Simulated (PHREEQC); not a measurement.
PHREEQC input (ion-association model, wateq4f.dat):

```
SOLUTION 1
  temp 25
  units mol/kgw
  pH 7 charge
  Cl 0.00166
  Pb 0.00083
  Br 0.11
  K 0.11
  S(6) 0.0081
END
```

Output (species under 1e-08 mol/kgw left out):

```
Initial solution 1.

-----------------------------Solution composition------------------------------

	Elements           Molality       Moles

	Br                1.100e-01   1.100e-01
	Cl                1.660e-03   1.660e-03
	K                 1.100e-01   1.100e-01
	Pb                8.300e-04   8.300e-04
	S(6)              8.100e-03   8.100e-03

----------------------------Description of solution----------------------------

                                       pH  =   1.945      Charge balance
                                       pe  =   4.000
                        Activity of water  =   0.996
                 Ionic strength (mol/kgw)  =   1.286e-01
                       Mass of water (kg)  =   1.000e+00
                 Total alkalinity (eq/kg)  =  -1.620e-02
                       Temperature (°C)  =  25.00
                  Electrical balance (eq)  =   9.035e-12
 Percent error, 100*(Cat-|An|)/(Cat+|An|)  =   0.00
                               Iterations  =   9
                                  Total H  = 1.110286e+02
                                  Total O  = 5.553862e+01

----------------------------Distribution of species----------------------------

                                               Log       Log       Log    mole V
   Species          Molality    Activity  Molality  Activity     Gamma  cm³/mol

   H+              1.392e-02   1.135e-02    -1.856    -1.945    -0.089      0.00
   H2O             5.551e+01   9.959e-01     1.744    -0.002     0.000     18.07
Br            1.100e-01
   Br-             1.095e-01   8.401e-02    -0.961    -1.076    -0.115     (0)
   PbBr+           5.115e-04   3.926e-04    -3.291    -3.406    -0.115     (0)
   PbBr2           1.497e-05   1.542e-05    -4.825    -4.812     0.013     (0)
Cl            1.660e-03
   Cl-             1.655e-03   1.234e-03    -2.781    -2.909    -0.128     (0)
   PbCl+           5.078e-06   3.898e-06    -5.294    -5.409    -0.115     (0)
K             1.100e-01
   K+              1.088e-01   8.114e-02    -0.963    -1.091    -0.128     (0)
   KSO4-           1.159e-03   8.956e-04    -2.936    -3.048    -0.112     (0)
Pb            8.300e-04
   PbBr+           5.115e-04   3.926e-04    -3.291    -3.406    -0.115     (0)
   Pb+2            2.287e-04   7.936e-05    -3.641    -4.100    -0.460     (0)
   PbSO4           6.806e-05   7.010e-05    -4.167    -4.154     0.013     (0)
   PbBr2           1.497e-05   1.542e-05    -4.825    -4.812     0.013     (0)
   PbCl+           5.078e-06   3.898e-06    -5.294    -5.409    -0.115     (0)
   Pb(SO4)2-2      1.666e-06   5.780e-07    -5.778    -6.238    -0.460     (0)
S(6)          8.100e-03
   SO4-2           4.588e-03   1.571e-03    -2.338    -2.804    -0.466     (0)
   HSO4-           2.282e-03   1.733e-03    -2.642    -2.761    -0.120     (0)
   KSO4-           1.159e-03   8.956e-04    -2.936    -3.048    -0.112     (0)
   PbSO4           6.806e-05   7.010e-05    -4.167    -4.154     0.013     (0)
   Pb(SO4)2-2      1.666e-06   5.780e-07    -5.778    -6.238    -0.460     (0)

------------------------------Saturation indices-------------------------------

  Phase               SI** log IAP   log K(298 K,   1 atm)

  Anglesite         0.89     -6.90   -7.79  PbSO4
  Cotunnite        -5.15     -9.92   -4.77  PbCl2
  H2(g)           -11.89    -15.04   -3.15  H2
  H2O(g)           -1.51     -0.00    1.51  H2O
  Larnakite        -6.84     -7.12   -0.28  PbO:PbSO4
  Litharge        -12.93     -0.21   12.72  PbO
  Massicot        -13.12     -0.21   12.91  PbO
  Minium          -62.44     11.25   73.69  Pb3O4
  O2(g)           -59.41    -62.30   -2.89  O2
  Pb(OH)2          -8.36     -0.21    8.15  Pb(OH)2
  Pb2O(OH)2       -26.63     -0.43   26.20  PbO:Pb(OH)2
  Pb2O3           -49.58     11.46   61.04  Pb2O3
  Pb3O2SO4        -17.73     -7.33   10.40  PbSO4:2PbO
  Pb4(OH)6SO4     -28.65     -7.55   21.10  Pb4(OH)6SO4
  Pb4O3SO4        -29.64     -7.54   22.10  PbSO4:3PbO
  PbMetal         -16.37    -12.10    4.27  Pb
  PbO:0.3H2O      -13.19     -0.21   12.98  PbO:0.33H2O
  Plattnerite     -37.62     11.68   49.30  PbO2

**For a gas, SI = log10(fugacity). Fugacity = pressure * phi / 1 atm.
  For ideal gases, phi = 1.
```

This is a speciation only: nothing precipitates in the calculation. The solution is supersaturated, for example in Anglesite, so a real one may precipitate; this is no full list. Rows of some solids may be left out of the saturation table. The pe isn't typed and stays at its default of 4, so the indices of metals, sulfur and redox gases mean little.
